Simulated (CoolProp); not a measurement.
A single-stage vapour-compression cycle with the fluid: evaporating at 248.15 K (dew point), condensing at 286.15 K (bubble point), superheat 8 K, subcooling 8 K, compressor efficiency 0.6, no pressure losses. The same conditions are run with several fluids, on thermodynamics alone (safety and materials aside).

Model: reference Helmholtz-energy equation of state of each fluid (dimethyl ether: Wu 2011; R404A: Lemmon 2003; CH3F (R41): Lemmon 2006; R142b: Lemmon 2006; R1234yf: Lemmon 2022; R1233zd(E): Akasaka 2022), in CoolProp. Blends and air are pseudo-pure fits.

Rank dimethyl ether, R404A, CH3F (R41), R142b, R1234yf, R1233zd(E) by cooling COP, highest first.

R1233zd(E) (3.63), R142b (3.60), dimethyl ether (3.57), R1234yf (3.51), R404A (3.38), CH3F (R41) (3.14)

```
fluid           pressure ratio  discharge temperature (K)  refrigerating effect (kJ/kg)  volumetric capacity (kJ/m³)
--------------  --------------  -------------------------  ----------------------------  ---------------------------
dimethyl ether            4.09                      339.1                           408                          915
R404A                     3.64                      317.4                           152                         1870
CH3F (R41)                2.95                      357.5                           336                         6130
R142b                     4.52                      327.2                           201                          493
R1234yf                   3.91                      310.1                           147                         1010
R1233zd(E)                5.86                      324.8                           186                          163
```
